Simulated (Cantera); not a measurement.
A perfectly stirred reactor is fed with 3.45 % C₂H₆, 19.8 % O₂, 74.6 % N₂, 2.17 % H₂, at 9.87 atm; it is adiabatic with a 650 K inlet, and is followed from long to short residence time, starting on the burning branch (τ in s: 0.23, 0.077, 0.026, 0.009, 0.0031, 0.0011, 0.00036, 0.00012, 4.2e-05).

Cantera simulation using GRI-Mech 3.0 (53 species, 325 reactions); the numbers are that mechanism's predictions, not measurements.

x: mole fraction; the columns are a selection and need not sum to one.

| τ (s) | T (K) | x C₂H₆ | x O₂ | x H₂O₂ | x CH₂O | x N₂O | x NO |
|---|---|---|---|---|---|---|---|
| 0.23 | 2095 | 3.10e-8 | 0.0647 | 2.51e-7 | 2.55e-8 | 9.19e-7 | 0.00210 |
| 0.077 | 2097 | 9.04e-8 | 0.0652 | 2.56e-7 | 7.46e-8 | 9.42e-7 | 0.00103 |
| 0.026 | 2097 | [?] | 0.0655 | 2.65e-7 | [?] | 9.95e-7 | [?] |
| 0.0090 | 2096 | 7.10e-7 | 0.0657 | 2.86e-7 | 5.44e-7 | 1.14e-6 | 0.000205 |
| 0.0031 | 2091 | 1.84e-6 | 0.0659 | 3.36e-7 | 1.28e-6 | 1.46e-6 | 0.000108 |
| 0.0011 | 2081 | 4.36e-6 | 0.0662 | 4.36e-7 | 2.71e-6 | 1.97e-6 | 6.92e-5 |
| 0.00036 | 2061 | [?] | 0.0669 | [?] | [?] | 2.49e-6 | [?] |
| 0.00012 | 2025 | 2.50e-5 | 0.0685 | 9.20e-7 | 1.50e-5 | 2.53e-6 | 3.17e-5 |
| 4.2e-5 | 1962 | 6.28e-5 | 0.0720 | 1.36e-6 | 4.01e-5 | 2.11e-6 | 1.91e-5 |

Question: Some entries are withheld; supply them.

Answer: 
- 0.026, x C₂H₆: 2.60e-7
- 0.026, x CH₂O: 2.10e-7
- 0.026, x NO: 0.000452
- 0.00036, x C₂H₆: 1.05e-5
- 0.00036, x H₂O₂: 6.25e-7
- 0.00036, x CH₂O: 6.12e-6
- 0.00036, x NO: 4.75e-5
